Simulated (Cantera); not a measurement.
# Reactions in the system C-K-O

Cantera with NASA thermochemical tables; ideal gases at 1 bar, condensed phases pure. Values are per mole of reaction as written; species without (g) are pure solids or liquids, kept so even where they would boil at 1 bar.

K2CO3 = 2 K(g) + C + O3(g)

```csv
T (K),ΔH° (kJ),ΔS° (J/K),ΔG° (kJ),log10 K
675,1456.6,381.9,1198.8,-92.76
725,1454.2,378.5,1179.7,-85.00
775,1451.6,375.1,1160.9,-78.24
825,1448.8,371.7,1142.2,-72.32
875,1445.9,368.2,1123.7,-67.08
925,1442.8,364.8,1105.4,-62.42
975,1439.5,361.3,1087.3,-58.25
1025,1436.0,357.8,1069.3,-54.49
1075,1432.3,354.3,1051.5,-51.09
```
